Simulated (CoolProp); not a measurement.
A single-stage vapour-compression cycle with the fluid: evaporating at 269.15 K (dew point), condensing at 323.15 K (bubble point), superheat 5 K, subcooling 5 K, compressor efficiency 0.85, no pressure losses. The same conditions are run with several fluids, on thermodynamics alone (safety and materials aside).

Values from CoolProp's reference Helmholtz-energy equation of state of each fluid (trans-2-butene: Lemmon 2005; n-perfluorobutane: Gao 2022; CF3OCH3 (HFE-143m): Akasaka 2012; n-pentane: Thol 2019; R21: Platzer 1990; R152A: Outcalt 1996). The equations of Platzer and Polt are older, rougher fits.

```
fluid               cooling COP  pressure ratio  discharge temperature (K)  refrigerating effect (kJ/kg)  volumetric capacity (kJ/m³)
------------------  -----------  --------------  -------------------------  ----------------------------  ---------------------------
trans-2-butene             3.54            5.76                      336.1                           304                          649
n-perfluorobutane          2.62            5.94                      323.1                          46.5                          475
CF3OCH3 (HFE-143m)         3.27            5.06                      334.1                           134                         1420
n-pentane                  3.54            7.84                      325.6                           283                          184
R21                        3.65            6.63                      368.6                           198                          547
R152A                      3.44            5.16                      351.7                           229                         1620
```

The compression ends wet for: n-perfluorobutane.
